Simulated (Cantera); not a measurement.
A freely propagating, adiabatic, planar premixed flame of 4.54 % C2H4, 20.0 % O2, 75.4 % N2, equivalence ratio 0.68, unburnt at 625 K and 1.00 bar; mixture-averaged transport, grid criteria slope 0.08 and curve 0.16, no radiation.

Cantera simulation using GRI-Mech 3.0 (53 species, 325 reactions); the numbers are that mechanism's predictions, not measurements. GRI-Mech 3.0 was tuned for natural gas; its chemistry of ethylene as a main component is partial and can be far from experiment. Burning velocities carry a grid error of a few per cent, more on coarse grids.

x: mole fraction of selected species; z is measured from the peak of heat release.

```tsv
z (mm)	T (K)	u (m/s)	x C2H4	x O2	x C2H2	x H2O	x NO	x CH2
-0.857	625	1.94	0.0454	0.200	<1e-8	3.48e-6	<1e-8	<1e-8
-0.571	625	1.94	0.0454	0.200	5.95e-8	5.82e-5	<1e-8	<1e-8
-0.428	627	1.95	0.0454	0.200	?	?	<1e-8	<1e-8
-0.286	638	1.99	0.0451	0.199	3.81e-6	0.00153	<1e-8	<1e-8
-0.143	808	2.54	0.0396	0.185	0.000101	0.0150	6.33e-8	2.04e-7
-0.0714	1133	3.61	0.0254	0.156	0.000412	0.0374	2.99e-7	6.66e-6
0	?	4.81	?	?	?	?	?	?
0.0714	1681	5.44	0.000714	0.0961	0.000175	0.0743	2.06e-6	1.76e-5
0.143	1740	5.62	2.64e-5	0.0854	8.96e-6	0.0777	3.36e-6	1.92e-6
0.286	1802	5.79	2.50e-8	0.0770	1.05e-8	0.0777	5.90e-6	1.13e-8
0.571	1886	6.01	<1e-8	0.0712	<1e-8	0.0775	1.07e-5	<1e-8
1.14	1981	6.27	<1e-8	0.0680	<1e-8	0.0801	1.84e-5	<1e-8
2.29	2069	6.51	<1e-8	0.0662	<1e-8	0.0836	3.04e-5	<1e-8
```

Question: Fill in the missing entries.

Answer: 
- -0.428, x C2H2: 3.44e-7
- -0.428, x H2O: 0.000244
- 0, T (K): 1494
- 0, x C2H4: 0.00758
- 0, x O2: 0.120
- 0, x C2H2: 0.000677
- 0, x H2O: 0.0616
- 0, x NO: 9.26e-7
- 0, x CH2: 2.88e-5
